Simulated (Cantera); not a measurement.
**Gas-phase reforming**

An isothermal, constant-pressure homogeneous reactor starts with 22.5 % CH4, 71.9 % CO2, 5.40 % H2, 0.189 % N2, at 1575 K and 101000 Pa.

Computed with Cantera and GRI-Mech 3.0 (53 species, 325 reactions).

| t (s) | x CH4 | x CO2 | x H2 | x HO2 | x C2H6 |
|---|---|---|---|---|---|
| 1.00e-5 | 0.225 | 0.719 | 0.0540 | <1e-12 | 5.69e-9 |
| 5.99e-5 | 0.225 | 0.719 | 0.0540 | <1e-12 | 1.15e-6 |
| 0.000359 | 0.224 | 0.719 | 0.0540 | <1e-12 | 7.94e-5 |
| 0.00215 | 0.222 | 0.717 | 0.0548 | <1e-12 | 0.000493 |
| 0.0129 | 0.202 | 0.695 | 0.0648 | <1e-12 | 0.000511 |
| 0.0774 | 0.126 | 0.572 | 0.0818 | <1e-12 | 0.000234 |
| 0.464 | 0.0235 | 0.332 | 0.0736 | <1e-12 | 2.27e-5 |
| 2.78 | 0.0108 | 0.218 | 0.132 | <1e-12 | 2.82e-6 |
| 16.7 | 0.00145 | 0.170 | 0.171 | <1e-12 | 3.75e-8 |
| 100 | 6.16e-8 | 0.167 | 0.173 | <1e-12 | <1e-12 |
x: mole fraction; the columns are a selection and need not sum to one.

Equilibrium at this temperature and pressure: CH4 2.72e-8, CO2 0.167, H2 0.173, HO2 <1e-12, C2H6 <1e-12 (gas phase only).
